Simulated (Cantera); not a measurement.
Source: NASA polynomial tables (part measured, part estimated), evaluated in Cantera. Values are per mole of reaction as written; species without (g) are pure solids or liquids, kept so even where they would boil at 1 bar.

Between 300 and 750 K, where is each reaction favourable under standard conditions?
- N(g) + 3 Cs + 4 HCl(g) ⇌ 3 CsCl + NH₄Cl


- N(g) + 3 Cs + 4 HCl(g) ⇌ 3 CsCl + NH₄Cl: ΔG° is -1519 kJ at 300 K and -1178 kJ at 750 K; it stays negative (K > 1). ΔH° is -1718 kJ and ΔS° -720 J/K at 750 K.
